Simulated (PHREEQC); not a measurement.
Part of a PHREEQC output (ion-association model, wateq4f.dat) (species under 1e-09 mol/kgw left out):

```
Initial solution 1.

-----------------------------Solution composition------------------------------

	Elements           Molality       Moles

	Cl                3.400e-02   3.400e-02
	N(5)              8.200e-02   8.200e-02
	Pb                1.700e-02   1.700e-02

----------------------------Description of solution----------------------------

                                       pH  =   1.173      Charge balance
                                       pe  =   4.000
                        Activity of water  =   0.996
                 Ionic strength (mol/kgw)  =   1.176e-01
                       Mass of water (kg)  =   1.000e+00
                 Total alkalinity (eq/kg)  =  -8.200e-02
                       Temperature (°C)  =  25.00
                  Electrical balance (eq)  =   7.041e-13
 Percent error, 100*(Cat-|An|)/(Cat+|An|)  =   0.00
                               Iterations  =  10
                                  Total H  = 1.110944e+02
                                  Total O  = 5.575222e+01

----------------------------Distribution of species----------------------------

                                               Log       Log       Log    mole V
   Species          Molality    Activity  Molality  Activity     Gamma  cm³/mol

   H+              8.200e-02   6.714e-02    -1.086    -1.173    -0.087      0.00
   H2O             5.551e+01   9.965e-01     1.744    -0.002     0.000     18.07
Cl            3.400e-02
   Cl-             2.993e-02   2.251e-02    -1.524    -1.648    -0.124     (0)
   PbCl+           3.858e-03   2.979e-03    -2.414    -2.526    -0.112     (0)
   PbCl2           1.034e-04   1.063e-04    -3.985    -3.974     0.012     (0)
   PbCl3-          2.461e-06   1.901e-06    -5.609    -5.721    -0.112     (0)
   PbCl4-2         5.758e-08   2.048e-08    -7.240    -7.689    -0.449     (0)
N(5)          8.200e-02
   NO3-            7.831e-02   5.796e-02    -1.106    -1.237    -0.131     (0)
   PbNO3+          3.690e-03   2.850e-03    -2.433    -2.545    -0.112     (0)
Pb            1.700e-02
   Pb+2            9.346e-03   3.324e-03    -2.029    -2.478    -0.449     (0)
   PbCl+           3.858e-03   2.979e-03    -2.414    -2.526    -0.112     (0)
   PbNO3+          3.690e-03   2.850e-03    -2.433    -2.545    -0.112     (0)
   PbCl2           1.034e-04   1.063e-04    -3.985    -3.974     0.012     (0)
   PbCl3-          2.461e-06   1.901e-06    -5.609    -5.721    -0.112     (0)
   PbCl4-2         5.758e-08   2.048e-08    -7.240    -7.689    -0.449     (0)
   PbOH+           1.246e-09   9.620e-10    -8.905    -9.017    -0.112     (0)

------------------------------Saturation indices-------------------------------

  Phase               SI** log IAP   log K(298 K,   1 atm)

  Cotunnite        -1.00     -5.77   -4.77  PbCl2
  H2(g)           -10.35    -13.50   -3.15  H2
  H2O(g)           -1.51     -0.00    1.51  H2O
  Litharge        -12.85     -0.13   12.72  PbO
  Massicot        -13.04     -0.13   12.91  PbO
  Minium          -63.75      9.94   73.69  Pb3O4
  O2(g)           -62.50    -65.39   -2.89  O2
  Pb(OH)2          -8.29     -0.14    8.15  Pb(OH)2
  Pb2O(OH)2       -26.47     -0.27   26.20  PbO:Pb(OH)2
  Pb2O3           -50.96     10.08   61.04  Pb2O3
  PbMetal         -14.75    -10.48    4.27  Pb
  PbO:0.3H2O      -13.11     -0.13   12.98  PbO:0.33H2O
  Plattnerite     -39.09     10.21   49.30  PbO2

**For a gas, SI = log10(fugacity). Fugacity = pressure * phi / 1 atm.
  For ideal gases, phi = 1.
```

**Question.** What share of the N does its main species hold, and what mean charge does dissolved N carry?

**Answer.** NO3- holds 96 % of the N; over all its species the charge per N is -0.91.

Precipitation was switched off in this run. Rows of some solids may be left out of the saturation table. The pe isn't typed and stays at its default of 4, so the indices of metals, sulfur and redox gases mean little.
